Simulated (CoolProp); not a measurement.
A single-stage vapour-compression cycle with the fluid: evaporating at 226.15 K (dew point), condensing at 265.15 K (bubble point), superheat 8 K, subcooling 2 K, compressor efficiency 0.7, no pressure losses. The same conditions are run with several fluids, on thermodynamics alone (safety and materials aside).

Model: reference Helmholtz-energy equation of state of each fluid (R124: de Vries 1995; R404A: Lemmon 2003; R1234yf: Lemmon 2022; sulfur dioxide: Gao 2016; R134a: Tillner-Roth 1994; R410A: Lemmon 2003), in CoolProp. Blends and air are pseudo-pure fits.

```json
[
 {"fluid": "R124", "cooling COP": "3.55", "pressure ratio": "6.72", "discharge temperature (K)": "___", "refrigerating effect (kJ/kg)": "148", "volumetric capacity (kJ/m³)": "___"},
 {"fluid": "R404A", "cooling COP": "3.37", "pressure ratio": "5.00", "discharge temperature (K)": "298.4", "refrigerating effect (kJ/kg)": "159", "volumetric capacity (kJ/m³)": "781"},
 {"fluid": "R1234yf", "cooling COP": "3.49", "pressure ratio": "5.46", "discharge temperature (K)": "290.4", "refrigerating effect (kJ/kg)": "151", "volumetric capacity (kJ/m³)": "___"},
 {"fluid": "sulfur dioxide", "cooling COP": "3.35", "pressure ratio": "7.89", "discharge temperature (K)": "410.7", "refrigerating effect (kJ/kg)": "375", "volumetric capacity (kJ/m³)": "174"},
 {"fluid": "R134a", "cooling COP": "___", "pressure ratio": "6.20", "discharge temperature (K)": "305.6", "refrigerating effect (kJ/kg)": "189", "volumetric capacity (kJ/m³)": "352"},
 {"fluid": "R410A", "cooling COP": "3.43", "pressure ratio": "4.89", "discharge temperature (K)": "322.5", "refrigerating effect (kJ/kg)": "223", "volumetric capacity (kJ/m³)": "1090"}
]
```

Task: What belongs in the gaps?

Result: 
- R124, discharge temperature (K): 297.6
- R124, volumetric capacity (kJ/m³): 186
- R1234yf, volumetric capacity (kJ/m³): 394
- R134a, cooling COP: 3.53
